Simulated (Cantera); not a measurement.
An adiabatic, constant-volume homogeneous reactor starts with C₂H₄ : O₂ : N₂ = 1 : 3.75 : 14.1 (molar parts), equivalence ratio 0.80, at 1550 K and 1.00 bar.

Computed with Cantera and GRI-Mech 3.0 (53 species, 325 reactions). GRI-Mech 3.0 was tuned for natural gas; its chemistry of ethylene as a main component is partial and can be far from experiment.

One state of this run: T (K) = 2615; P (bar) = 1.81; x C₂H₄ = <1e-12; x O₂ = 0.0574; x HCN = 8.77e-11; x H₂O = 0.0661; x NO = 0.000128; x OH = 0.0243; x NO₂ = 3.55e-8. x: mole fraction; the columns are a selection and need not sum to one.

Question: Which value of t (s) does it belong to?
A) 0.0187
B) 0.00128
C) 3.59e-5
D) 1.47e-5

Answer: C, 3.59e-5
